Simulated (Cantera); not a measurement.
Input (Python, Cantera) and output of one run.

```python
import numpy as np
import cantera as ct

gas_names = """
    H2 N2
""".split()
cond_names = """
    Cs(cr) Cs(L) NH4CL(a) NH4CL(b) CsCL(a) CsCL(b) CsCL(L)
""".split()


# ... load() reads the species with a 1 bar reference pressure and builds the phases ...
species = {s.name: s for s in load("nasa_gas.yaml", gas_names) + load("nasa_condensed.yaml", cond_names)}
# Each term lists the table entries of one substance; the one whose range holds T is used.
reactions = {
    '2 Cs + 2 NH4Cl = 4 H2(g) + N2(g) + 2 CsCl':
        [(-2, ['Cs(cr)', 'Cs(L)']), (-2, ['NH4CL(a)', 'NH4CL(b)']), (4, ['H2']), (1, ['N2']), (2, ['CsCL(a)', 'CsCL(b)', 'CsCL(L)'])],
}


def pick(names, T):
    return next(species[n] for n in names if species[n].thermo.min_temp <= T <= species[n].thermo.max_temp)


results = []
for label, terms in reactions.items():
    print(label)
    print("     T/K   dH/kJ  dS/(J/K)   dG/kJ   log10 K")
    for T in [400, 425, 450, 475, 500, 525, 550, 575, 600, 625, 650]:
        used = [(nu, pick(names, T)) for nu, names in terms]
        dH = sum(nu * s.thermo.h(T) for nu, s in used) / 1e6
        dS = sum(nu * s.thermo.s(T) for nu, s in used) / 1e3
        dG = dH - T * dS / 1e3
        logK = -dG * 1e6 / (ct.gas_constant * T * np.log(10))
        results.append((label, T, dH, dS, dG, logK, [s.name for _, s in used]))
        print(f"{T:8g} {dH:8.1f} {dS:8.1f} {dG:8.1f} {logK:8.2f}")
```

It prints:

```
2 Cs + 2 NH4Cl = 4 H2(g) + N2(g) + 2 CsCl
     T/K   dH/kJ  dS/(J/K)   dG/kJ   log10 K
     400   -260.9    542.1   -477.8    62.39
     425   -261.4    541.0   -491.3    60.38
     450   -262.0    539.7   -504.8    58.60
     475   -269.7    522.8   -518.0    56.96
     500   -269.2    523.8   -531.1    55.48
     525   -268.8    524.6   -544.2    54.14
     550   -268.5    525.1   -557.3    52.93
     575   -268.3    525.5   -570.5    51.82
     600   -268.2    525.6   -583.6    50.81
     625   -268.2    525.6   -596.7    49.87
     650   -268.3    525.5   -609.9    49.01
```

Cantera with NASA thermochemical tables; ideal gases at 1 bar, condensed phases pure. Condensed species are held in their standard states even where they would react or evaporate.
